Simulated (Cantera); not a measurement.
**Stirred combustor or abatement burner**

A perfectly stirred reactor is fed with 13.6 % CH₄, 18.1 % O₂, 68.3 % N₂, equivalence ratio 1.5, at 5.00 bar; it is adiabatic with a 425 K inlet, and is followed from long to short residence time, starting on the burning branch (τ in s: 0.03, 0.014, 0.0062, 0.0028, 0.0013, 0.00059, 0.00027, 0.00012, 5.5e-05).

Computed with Cantera and GRI-Mech 3.0 (53 species, 325 reactions).

```
τ (s)    T (K)    x CH₄      x O₂   x CH₂CO    x CO      x OH   x H₂O   x H₂O₂
-------  -----  -------  --------  --------  ------  --------  ------  -------
0.030     2001  0.00257  0.000304   5.84e-6  0.0799   5.80e-5   0.172  1.00e-8
0.014     2004  0.00356  0.000598   1.17e-5  0.0772   6.74e-5   0.174  2.02e-8
0.0062    2004  0.00475   0.00120   2.32e-5  0.0741   8.07e-5   0.177  4.29e-8
0.0028    1998  0.00606   0.00235   4.34e-5  0.0716   9.70e-5   0.178  9.04e-8
0.0013    1980  0.00764   0.00448   7.82e-5  0.0700  0.000113   0.179  1.91e-7
0.00059   1934   0.0103   0.00934  0.000152  0.0695  0.000121   0.177  4.47e-7
0.00027    425    0.136     0.181    <1e-12  <1e-12    <1e-12  <1e-12   <1e-12
0.00012    425    0.136     0.181    <1e-12  <1e-12    <1e-12  <1e-12   <1e-12
5.5e-5     425    0.136     0.181    <1e-12  <1e-12    <1e-12  <1e-12   <1e-12
```
x: mole fraction; the columns are a selection and need not sum to one.
